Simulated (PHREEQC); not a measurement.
Solution (20 °C and 50 atm): 0.0011 mol/kgw Na2CO3 and 0.0017 mol/kgw MgSO4. Closed to the air; pH follows from the charge balance.

Model: Pitzer model, pitzer.dat, run in PHREEQC.

```
Item                            Value
--------------------  ---------------
pH                              10.51
ionic strength        0.00870 mol/kgw
specific conductance        535 µS/cm
osmotic coefficient             0.912
total alkalinity          2.20 meq/kg
```

| species | molality | activity | log γ |
|---|---|---|---|
| Na+ | 0.00220 | 0.00200 | -0.042 |
| SO4-2 | 0.00170 | 0.00111 | -0.186 |
| Mg+2 | 0.00141 | 0.000902 | -0.193 |
| CO3-2 | 0.000551 | 0.000372 | -0.170 |
| HCO3- | 0.000288 | 0.000265 | -0.036 |
| MgCO3 | 0.000261 | 0.000261 | 0.000 |
| OH- | 0.000256 | 0.000231 | -0.044 |
| MgOH+ | 3.20e-5 | 2.88e-5 | -0.045 |

Precipitation was switched off in this run. The solution is supersaturated, for example in Brucite, Magnesite (slow to form), so a real one may precipitate; this is no full list. Under pressure, the constants of complexes without a molar volume in the database are unreliable.
